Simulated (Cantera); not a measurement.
Standard-state values (1 bar) from the NASA 1993 polynomials, evaluated with Cantera. Values are per mole of reaction as written; species without (g) are pure solids or liquids, kept so even where they would boil at 1 bar. TiN, TiC: taken at fixed stoichiometry.

Question: Between 1148 and 1348 K, where is each reaction favourable under standard conditions?
- TiC + N(g) → TiN + C
- N2(g) + 2 TiC → 2 TiN + 2 C

Answer: 
- TiC + N(g) → TiN + C: ΔG° is -461 kJ at 1148 K and -432 kJ at 1348 K; it stays negative (K > 1). ΔH° is -627 kJ and ΔS° -145 J/K at 1348 K.
- N2(g) + 2 TiC → 2 TiN + 2 C: ΔG° is -116 kJ at 1148 K and -84 kJ at 1348 K; it stays negative (K > 1). ΔH° is -298 kJ and ΔS° -159 J/K at 1348 K.
